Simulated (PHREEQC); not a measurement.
Part of a PHREEQC output (ion-association model, wateq4f.dat) (species under 1e-09 mol/kgw left out):

```
Initial solution 1.

-----------------------------Solution composition------------------------------

	Elements           Molality       Moles

	F                 6.128e-02   6.128e-02
	Tma               2.800e-04   2.800e-04

----------------------------Description of solution----------------------------

                                       pH  =   2.402      Charge balance
                                       pe  =   4.000
                        Activity of water  =   0.999
                 Ionic strength (mol/kgw)  =   4.544e-03
                       Mass of water (kg)  =   1.000e+00
                 Total alkalinity (eq/kg)  =  -6.100e-02
                       Temperature (°C)  =  75.00
                  Electrical balance (eq)  =  -1.276e-14
 Percent error, 100*(Cat-|An|)/(Cat+|An|)  =  -0.00
                               Iterations  =   9
                                  Total H  = 1.110734e+02
                                  Total O  = 5.550622e+01

----------------------------Distribution of species----------------------------

                                               Log       Log       Log    mole V
   Species          Molality    Activity  Molality  Activity     Gamma  cm³/mol

   H+              4.264e-03   3.965e-03    -2.370    -2.402    -0.032      0.00
   H2O             5.551e+01   9.989e-01     1.744    -0.000     0.000     18.48
F             6.128e-02
   HF              5.375e-02   5.381e-02    -1.270    -1.269     0.000     (0)
   F-              3.684e-03   3.397e-03    -2.434    -2.469    -0.035     (0)
   H2F2            1.062e-03   1.063e-03    -2.974    -2.974     0.000     (0)
   HF2-            8.600e-04   7.930e-04    -3.065    -3.101    -0.035     (0)
Tma           2.800e-04
   Tma+            2.800e-04   2.584e-04    -3.553    -3.588    -0.035     (0)

------------------------------Saturation indices-------------------------------

  Phase               SI** log IAP   log K(348 K,   1 atm)

  H2(g)           -12.80    -16.14   -3.34  H2
  H2O(g)           -0.40     -0.00    0.40  H2O
  O2(g)           -43.19    -46.28   -3.10  O2

**For a gas, SI = log10(fugacity). Fugacity = pressure * phi / 1 atm.
  For ideal gases, phi = 1.
```

Question: What share of the F does its main species hold, and what mean charge does dissolved F carry?

Answer: HF holds 88 % of the F; over all its species the charge per F is -0.07.

Precipitation was switched off in this run. Species that the database lacks are ignored. (CH3)4N+ isn't in the database: it is added as a free cation with an ion size of 4 Å. At this temperature some constants are extrapolated from 25 °C, and those without enthalpy data are left unchanged. Rows of some solids may be left out of the saturation table. The pe isn't typed and stays at its default of 4, so the indices of metals, sulfur and redox gases mean little. Solids whose constants lack an enthalpy keep their 25 °C log K in the table.
